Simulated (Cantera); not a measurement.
# TEOS + CO₂ (silicon oxide and oxynitride deposition)

A closed system holds: 1 mol TEOS, a varied amount of CO₂, equilibrated at 13300 Pa.

Cantera equilibrium calculation (NASA polynomials, part measured and part estimated; ideal gas, pure solids and liquids). Candidate condensed phases: C, C₆H₆, C₇H₈, C₈H₁₈, H₂O, Si, SiC, SiO₂; 123 gas species. The feed counts by its element totals alone. The tables hold silica as quartz up to 1696 K and as liquid above; real silica turns to tridymite and cristobalite and melts near 1996 K. Rates play no part.

Stable condensed phases:

```
T in K \ n(CO₂) in mol
         0.15 0.26 0.44 0.75  1.3  2.2  3.7  6.4   11
   1323     A    A    A    A    A    A    A    B    B
   1273     A    A    A    A    A    A    A    B    B
   1223     A    A    A    A    A    A    A    B    B
   1173     A    A    A    A    A    A    A    B    B
   1123     A    A    A    A    A    A    A    B    B
   1073     A    A    A    A    A    A    A    B    B
   1023     A    A    A    A    A    A    A    A    B
    973     A    A    A    A    A    A    A    A    B
    923     A    A    A    A    A    A    A    A    B
    873     A    A    A    A    A    A    A    A    A
```

A: C + SiO₂; B: SiO₂.
